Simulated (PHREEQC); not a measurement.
PHREEQC input (Pitzer model, pitzer.dat):

```
SOLUTION 1
  temp 85
  units mol/kgw
  pH 7 charge
  Cl 1.58
  Ca 0.79
END
```

Output (species under 1e-08 mol/kgw left out):

```
Initial solution 1.

-----------------------------Solution composition------------------------------

	Elements           Molality       Moles

	Ca                7.900e-01   7.900e-01
	Cl                1.580e+00   1.580e+00

----------------------------Description of solution----------------------------

                                       pH  =   5.810      Charge balance
                                       pe  =   4.000
    Specific Conductance (µS/cm,  85°C)  = 202924
                        Density (g/cm³)  =   1.03534
                               Volume (L)  =   1.05055
                        Activity of water  =   0.961
                 Ionic strength (mol/kgw)  =   2.370e+00
                       Mass of water (kg)  =   1.000e+00
                 Total alkalinity (eq/kg)  =   2.047e-16
                       Temperature (°C)  =  85.00
                  Electrical balance (eq)  =   3.042e-11
 Percent error, 100*(Cat-|An|)/(Cat+|An|)  =   0.00
                               Iterations  =   9
                         Gamma iterations  =   4
                      Osmotic coefficient  =   0.93167
                         Density of water  =   0.96861
                                  Total H  = 1.110124e+02
                                  Total O  = 5.550622e+01

----------------------------Distribution of species----------------------------

                                                    MacInnes  MacInnes
                                MacInnes       Log       Log       Log    mole V
   Species          Molality    Activity  Molality  Activity     Gamma  cm³/mol

   OH-             1.685e-06   1.988e-07    -5.773    -6.702    -0.928      0.23
   H+              1.685e-06   1.548e-06    -5.773    -5.810    -0.037      0.00
   H2O             5.551e+01   9.610e-01     1.744    -0.017     0.000     18.60
Ca            7.900e-01
   Ca+2            7.900e-01   1.395e-01    -0.102    -0.855    -0.753    -15.55
Cl            1.580e+00
   Cl-             1.580e+00   8.947e-01     0.199    -0.048    -0.247     19.25

------------------------------Saturation indices-------------------------------

  Phase               SI** log IAP   log K(358 K,   1 atm)

  H2O(g)           -0.26     -0.02    0.25  H2O
  Portlandite      -9.07    -14.26   -5.19  Ca(OH)2

**For a gas, SI = log10(fugacity). Fugacity = pressure * phi / 1 atm.
  For ideal gases, phi = 1.
```

Precipitation was switched off in this run. Constants without temperature data keep their 25 °C values here. Rows of some solids may be left out of the saturation table. The pe isn't typed and stays at its default of 4, so the indices of metals, sulfur and redox gases mean little. Solids whose constants lack an enthalpy keep their 25 °C log K in the table.
